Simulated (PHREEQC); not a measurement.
Model water analysis in mmol/kgw, 20 °C, pH 3.46, pe 9.7: Na 31.1; K 2.34; Ca 2.13; Mg 2.9; Cl 7.21; S(6) 17.7; Si 0.357; Zn 1.24; Fe(3) 0.0383; Sr 0.84.

Na is adjusted to close the charge balance.
Valence states are taken as typed.

Equilibrium calculation in PHREEQC: ion-association model, phreeqc.dat.

```
quantity                    before     after
------------------------  --------  --------
ionic strength (mol/kgw)    0.0548    0.0503
SO4-2 (mol/kgw)             0.0139    0.0125
Mg+2 (mol/kgw)             0.00180   0.00113
Ca+2 (mol/kgw)             0.00142   0.00136
MgSO4 (mol/kgw)            0.00110   0.00177
NaSO4- (mol/kgw)          0.000748  0.000830
SI of Chalcedony (SiO2)      +0.17     -0.34
```

Which change was made?
A) temperature from 20 to 70 °C at the same typed pH
B) Cl from 7.21 to 14.4 mmol/kgw
C) Ca from 2.13 to 4.26 mmol/kgw

A, temperature from 20 to 70 °C at the same typed pH

This is a speciation only: nothing precipitates in the calculation. Some of these states are supersaturated (in Celestite, Jarosite-K, for instance). Constants without temperature data keep their 25 °C values here.
